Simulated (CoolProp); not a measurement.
The fluid at 298.15 K and 0.0421 MPa is throttled through a valve to 0.0123 MPa with no heat exchange. The same conditions are run with several fluids, on thermodynamics alone (safety and materials aside).

Values from CoolProp's reference Helmholtz-energy equation of state of each fluid (diethyl ether: Thol 2014; R410A: Lemmon 2003; trans-2-butene: Lemmon 2005; methane: Setzmann 1991; R142b: Lemmon 2006). Blends and air are pseudo-pure fits.

```tsv
fluid	temperature change (K)	final density (kg/m³)
diethyl ether	-1.3	0.372
R410A	?	0.361
trans-2-butene	?	?
methane	-0.1	?
R142b	?	?
```

**Question.** Some entries are withheld; supply them.

**Answer.** 
- R410A, temperature change (K): -0.6
- trans-2-butene, temperature change (K): -0.9
- trans-2-butene, final density (kg/m³): 0.280
- methane, final density (kg/m³): 0.0797
- R142b, temperature change (K): -0.8
- R142b, final density (kg/m³): 0.501
